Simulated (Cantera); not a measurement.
Input (Python, Cantera):

```python
import numpy as np
import cantera as ct

gas = ct.Solution("gri30.yaml")
gas.TPX = 1475, 1100000, {'C2H4': 0.0067, 'O2': 0.0021, 'N2': 1.4}
reactor = ct.IdealGasConstPressureReactor(gas, energy="off", clone=False)
net = ct.ReactorNet([reactor])
net.rtol, net.atol = 1e-08, 1e-18
show = ['C2H4', 'O2', 'N2O', 'C2H', 'HO2', 'CH2O']
times = np.geomspace(2e-06, 2, 13)

steps = ct.SolutionArray(gas, extra=["t"])
rows = []
print(f"{'t/s':>10s}{'T/K':>9s}{'P/Pa':>11s}" + "".join(f"{s:>11s}" for s in show))
for t in times:
    while net.time < t:
        t_next = net.step()
        steps.append(gas.state, t=t_next)
    rows.append([np.interp(t, steps.t, y) for y in (steps.T, steps.P, *steps(*show).X.T)])
    print(f"{t:10.3e}{rows[-1][0]:9.1f}{rows[-1][1]:11.4g}" + "".join(f"{x:11.3e}" for x in rows[-1][2:]))
rate = np.gradient(steps.T, steps.t)
print("integrator steps:", len(steps.t))
if steps.T.max() > steps.T[0] + 200:
    print(f"time of steepest temperature rise: {steps.t[rate.argmax()]:.4e} s")
gas.TPX = 1475, 1100000, {'C2H4': 0.0067, 'O2': 0.0021, 'N2': 1.4}
gas.equilibrate("TP")
print(f"equilibrium (TP): T = {gas.T:.1f} K  " + "  ".join(f"{s} {gas[s].X[0]:.3e}" for s in show))
```

It prints:

```
       t/s      T/K       P/Pa       C2H4         O2        N2O        C2H        HO2       CH2O
 2.000e-06   1475.0    1.1e+06  4.756e-03  1.491e-03  7.669e-15  1.552e-16  3.593e-11  5.062e-11
 6.325e-06   1475.0    1.1e+06  4.755e-03  1.491e-03  5.287e-14  3.582e-15  4.360e-10  5.395e-10
 2.000e-05   1475.0    1.1e+06  4.754e-03  1.491e-03  1.067e-12  1.584e-13  9.778e-09  1.221e-08
 6.325e-05   1475.0    1.1e+06  4.632e-03  1.459e-03  5.461e-10  3.199e-09  2.836e-06  6.391e-06
 2.000e-04   1475.0    1.1e+06  2.745e-03  8.445e-04  7.460e-09  2.406e-08  1.595e-06  2.263e-05
 6.325e-04   1475.0    1.1e+06  1.505e-03  4.358e-04  1.017e-08  9.013e-09  5.747e-07  8.171e-06
 2.000e-03   1475.0    1.1e+06  6.631e-04  2.084e-04  9.235e-09  3.771e-09  1.940e-07  2.501e-06
 6.325e-03   1475.0    1.1e+06  2.199e-04  9.070e-05  4.892e-09  1.661e-09  5.390e-08  7.331e-07
 2.000e-02   1475.0    1.1e+06  7.893e-05  3.302e-05  8.905e-10  7.545e-10  1.134e-08  2.075e-07
 6.325e-02   1475.0    1.1e+06  5.693e-05  7.526e-06  7.185e-11  4.206e-10  1.629e-09  4.376e-08
 2.000e-01   1475.0    1.1e+06  5.598e-05  3.125e-07  2.623e-12  3.452e-10  5.774e-11  4.617e-09
 6.325e-01   1475.0    1.1e+06  5.677e-05  2.339e-11  3.200e-14  3.402e-10  4.336e-15  2.805e-09
 2.000e+00   1475.0    1.1e+06  5.868e-05  8.984e-16  8.835e-15  3.351e-10  7.191e-19  2.354e-09
integrator steps: 1796
equilibrium (TP): T = 1475.0 K  C2H4 3.919e-06  O2 1.859e-25  N2O 2.617e-19  C2H 1.305e-11  HO2 6.821e-29  CH2O 8.788e-11
```

Model: GRI-Mech 3.0 (53 species, 325 reactions), integrated in Cantera. GRI-Mech 3.0 was tuned for natural gas; its chemistry of ethylene as a main component is partial and can be far from experiment. GRI-Mech 3.0 stops at C3 and has no aromatics, soot or wall deposition, so with more carbon than oxygen in the feed, carbon stays in small species such as C2H2 where larger ones or solid carbon would form.
